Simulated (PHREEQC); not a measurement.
PHREEQC input (ion-association model, wateq4f.dat):

```
SOLUTION 1
  temp 65
  units mmol/kgw
  pH 7 charge
  Cl 3.288
  Rb 3.1
  Ca 0.094
END
```

Output:

```
Initial solution 1.

-----------------------------Solution composition------------------------------

	Elements           Molality       Moles

	Ca                9.400e-05   9.400e-05
	Cl                3.288e-03   3.288e-03
	Rb                3.100e-03   3.100e-03

----------------------------Description of solution----------------------------

                                       pH  =   6.458      Charge balance
                                       pe  =   4.000
                        Activity of water  =   1.000
                 Ionic strength (mol/kgw)  =   3.382e-03
                       Mass of water (kg)  =   1.000e+00
                 Total alkalinity (eq/kg)  =  -1.031e-17
                       Temperature (°C)  =  65.00
                  Electrical balance (eq)  =  -4.380e-16
 Percent error, 100*(Cat-|An|)/(Cat+|An|)  =  -0.00
                               Iterations  =   4
                                  Total H  = 1.110124e+02
                                  Total O  = 5.550622e+01

----------------------------Distribution of species----------------------------

                                               Log       Log       Log    mole V
   Species          Molality    Activity  Molality  Activity     Gamma  cm³/mol

   H+              3.706e-07   3.480e-07    -6.431    -6.458    -0.027      0.00
   OH-             3.706e-07   3.458e-07    -6.431    -6.461    -0.030     (0)
   H2O             5.551e+01   9.999e-01     1.744    -0.000     0.000     18.37
Ca            9.400e-05
   Ca+2            9.400e-05   7.190e-05    -4.027    -4.143    -0.116     (0)
   CaOH+           3.663e-11   3.428e-11   -10.436   -10.465    -0.029     (0)
Cl            3.288e-03
   Cl-             3.288e-03   3.069e-03    -2.483    -2.513    -0.030     (0)
H(0)          1.206e-24
   H2              6.030e-25   6.035e-25   -24.220   -24.219     0.000     (0)
O(0)          5.510e-33
   O2              2.755e-33   2.757e-33   -32.560   -32.560     0.000     (0)
Rb            3.100e-03
   Rb+             3.100e-03   2.895e-03    -2.509    -2.538    -0.030     (0)

------------------------------Saturation indices-------------------------------

  Phase               SI** log IAP   log K(338 K,   1 atm)

  H2(g)           -20.92    -24.22   -3.30  H2
  H2O(g)           -0.60     -0.00    0.60  H2O
  O2(g)           -29.48    -32.56   -3.08  O2
  Portlandite     -11.34      8.77   20.11  Ca(OH)2

**For a gas, SI = log10(fugacity). Fugacity = pressure * phi / 1 atm.
  For ideal gases, phi = 1.
```

No solid was allowed to form. Complexes and solids missing from the database can't appear. Constants without temperature data keep their 25 °C values here. Rows of some solids may be left out of the saturation table. The pe isn't typed and stays at its default of 4, so the indices of metals, sulfur and redox gases mean little. Solids whose constants lack an enthalpy keep their 25 °C log K in the table.
